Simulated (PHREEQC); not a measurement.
Synthetic water in mg/L, 20 °C, pH 5.91, pe 12:

```csv
constituent,mg/L
Na,0.154
K,0.0022
Ca,0.212
Mg,0.0546
Cl,0.0654
S(6) as SO4,0.512
Alkalinity as HCO3,0.539
Sr,0.0149
N(5) as NO3,0.0036
```

Valence states are taken as typed.

All values are PHREEQC results (ion-association model, phreeqc.dat), not measurements.

Question: Give the saturation index SI = log(IAP/K) of Celestite (SrSO4), Gypsum (CaSO4:2H2O), before anything precipitates. Which could form?

Answer: Celestite -5.44; Gypsum -5.99. All of them are undersaturated. (pH 5.91.)

A positive SI says that a solid can form, not how fast.
